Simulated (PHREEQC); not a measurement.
Part of a PHREEQC output (ion-association model, wateq4f.dat) (species under 1e-09 mol/kgw left out):

```
Initial solution 1.

-----------------------------Solution composition------------------------------

	Elements           Molality       Moles

	Al                1.540e-01   1.540e-01
	Ca                1.800e-02   1.800e-02
	Cl                3.600e-02   3.600e-02
	Na                1.600e-03   1.600e-03
	S(6)              2.326e-01   2.326e-01

----------------------------Description of solution----------------------------

                                       pH  =   3.237      Charge balance
                                       pe  =   4.000
                        Activity of water  =   0.996
                 Ionic strength (mol/kgw)  =   2.578e-01
                       Mass of water (kg)  =   1.000e+00
                 Total alkalinity (eq/kg)  =  -1.600e-03
                       Temperature (°C)  =  80.00
                  Electrical balance (eq)  =  -1.495e-14
 Percent error, 100*(Cat-|An|)/(Cat+|An|)  =  -0.00
                               Iterations  =  13
                                  Total H  = 1.110193e+02
                                  Total O  = 5.643927e+01

----------------------------Distribution of species----------------------------

                                               Log       Log       Log    mole V
   Species          Molality    Activity  Molality  Activity     Gamma  cm³/mol

   H+              7.533e-04   5.795e-04    -3.123    -3.237    -0.114      0.00
   H2O             5.551e+01   9.956e-01     1.744    -0.002     0.000     18.54
Al            1.540e-01
   AlSO4+          9.988e-02   6.853e-02    -1.001    -1.164    -0.164     (0)
   Al(SO4)2-       3.916e-02   2.687e-02    -1.407    -1.571    -0.164     (0)
   Al+3            1.259e-02   1.188e-03    -1.900    -2.925    -1.025     (0)
   AlOH+2          2.018e-03   5.048e-04    -2.695    -3.297    -0.602     (0)
   Al(OH)2+        3.150e-04   2.228e-04    -3.502    -3.652    -0.150     (0)
   AlHSO4+2        3.094e-05   7.904e-06    -4.509    -5.102    -0.593     (0)
   Al(OH)3         8.599e-07   9.125e-07    -6.066    -6.040     0.026     (0)
   Al(OH)4-        1.798e-08   1.233e-08    -7.745    -7.909    -0.164     (0)
Ca            1.800e-02
   Ca+2            1.017e-02   2.665e-03    -1.993    -2.574    -0.582     (0)
   CaSO4           7.727e-03   8.199e-03    -2.112    -2.086     0.026     (0)
   CaHSO4+         1.040e-04   7.392e-05    -3.983    -4.131    -0.148     (0)
Cl            3.600e-02
   Cl-             3.600e-02   2.393e-02    -1.444    -1.621    -0.177     (0)
Na            1.600e-03
   Na+             1.500e-03   1.055e-03    -2.824    -2.977    -0.153     (0)
   NaSO4-          1.003e-04   7.096e-05    -3.999    -4.149    -0.150     (0)
S(6)          2.326e-01
   AlSO4+          9.988e-02   6.853e-02    -1.001    -1.164    -0.164     (0)
   SO4-2           4.307e-02   9.994e-03    -1.366    -2.000    -0.634     (0)
   Al(SO4)2-       3.916e-02   2.687e-02    -1.407    -1.571    -0.164     (0)
   CaSO4           7.727e-03   8.199e-03    -2.112    -2.086     0.026     (0)
   HSO4-           3.363e-03   2.307e-03    -2.473    -2.637    -0.164     (0)
   CaHSO4+         1.040e-04   7.392e-05    -3.983    -4.131    -0.148     (0)
   NaSO4-          1.003e-04   7.096e-05    -3.999    -4.149    -0.150     (0)
   AlHSO4+2        3.094e-05   7.904e-06    -4.509    -5.102    -0.593     (0)

------------------------------Saturation indices-------------------------------

  Phase               SI** log IAP   log K(353 K,   1 atm)

  Al(OH)3(a)       -0.99      6.78    7.77  Al(OH)3
  Basaluminite     -4.05     18.65   22.70  Al4(OH)10SO4
  Boehmite          1.41      6.78    5.37  AlOOH
  Diaspore          2.72      6.78    4.06  AlOOH
  Gibbsite          1.27      6.78    5.51  Al(OH)3
  Gypsum            0.16     -4.58   -4.74  CaSO4:2H2O
  H2(g)           -14.47    -17.82   -3.35  H2
  H2O(g)           -0.31     -0.00    0.31  H2O
  Halite           -6.28     -4.60    1.69  NaCl
  Jurbanite         1.54     -1.69   -3.23  AlOHSO4
  Mirabilite       -9.03     -7.97    1.05  Na2SO4:10H2O
  O2(g)           -38.64    -41.75   -3.11  O2
  Portlandite     -15.37      3.90   19.26  Ca(OH)2
  Thenardite       -7.71     -7.95   -0.24  Na2SO4

**For a gas, SI = log10(fugacity). Fugacity = pressure * phi / 1 atm.
  For ideal gases, phi = 1.
```

### Question
What share of the Al does its main species hold, and what mean charge does dissolved Al carry?

### Answer
AlSO4+ holds 65 % of the Al; over all its species the charge per Al is 0.67.

No solid was allowed to form. Saturation is exceeded, for instance for Gypsum, Boehmite (slow to form); the values hold only as long as no solid forms. Species that the database lacks are ignored. Constants without temperature data keep their 25 °C values here. Rows of some solids may be left out of the saturation table. The pe isn't typed and stays at its default of 4, so the indices of metals, sulfur and redox gases mean little. Solids whose constants lack an enthalpy keep their 25 °C log K in the table.
